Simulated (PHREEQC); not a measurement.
Part of a PHREEQC output (Pitzer model, pitzer.dat) (species under 1e-09 mol/kgw left out):

```
Initial solution 1.

-----------------------------Solution composition------------------------------

	Elements           Molality       Moles

	C(4)              2.400e-04   2.400e-04
	K                 5.000e-03   5.000e-03

----------------------------Description of solution----------------------------

                                       pH  =  10.418      Charge balance
                                       pe  =   4.000
    Specific Conductance (µS/cm,  70°C)  = 2711
                        Density (g/cm³)  =   0.97801
                               Volume (L)  =   1.02278
                        Activity of water  =   1.000
                 Ionic strength (mol/kgw)  =   5.171e-03
                       Mass of water (kg)  =   1.000e+00
                 Total alkalinity (eq/kg)  =   5.000e-03
                       Total CO2 (mol/kg)  =   2.400e-04
                       Temperature (°C)  =  70.00
                  Electrical balance (eq)  =  -2.693e-12
 Percent error, 100*(Cat-|An|)/(Cat+|An|)  =  -0.00
                               Iterations  =  12
                         Gamma iterations  =   3
                      Osmotic coefficient  =   0.97222
                         Density of water  =   0.97776
                                  Total H  = 1.110171e+02
                                  Total O  = 5.551153e+01

----------------------------Distribution of species----------------------------

                                                    MacInnes  MacInnes
                                MacInnes       Log       Log       Log    mole V
   Species          Molality    Activity  Molality  Activity     Gamma  cm³/mol

   OH-             4.589e-03   4.225e-03    -2.338    -2.374    -0.036     -4.18
   H2O             5.551e+01   9.998e-01     1.744    -0.000     0.000     18.43
C(4)          2.400e-04
   CO3-2           1.708e-04   1.210e-04    -3.768    -3.917    -0.150     -3.71
   HCO3-           6.920e-05   6.366e-05    -4.160    -4.196    -0.036     25.84
   CO2             4.833e-09   4.835e-09    -8.316    -8.316     0.000     36.77
K             5.000e-03
   K+              5.000e-03   4.597e-03    -2.301    -2.338    -0.036      9.89

------------------------------Saturation indices-------------------------------

  Phase               SI** log IAP   log K(343 K,   1 atm)

  CO2(g)           -6.47     -8.32   -1.85  CO2
  H2O(g)           -0.52     -0.00    0.51  H2O
  Kalicinite       -6.73    -16.67   -9.94  KHCO3

**For a gas, SI = log10(fugacity). Fugacity = pressure * phi / 1 atm.
  For ideal gases, phi = 1.
```

**Question.** What share of the C does its main species hold, and what mean charge does dissolved C carry?

**Answer.** CO3-2 holds 71 % of the C; over all its species the charge per C is -1.71.

No solid was allowed to form. Away from 25 °C the constants follow the database's enthalpies or fits; those with neither stay at their 25 °C values. Rows of some solids may be left out of the saturation table. The pe isn't typed and stays at its default of 4, so the indices of metals, sulfur and redox gases mean little. Solids whose constants lack an enthalpy keep their 25 °C log K in the table.
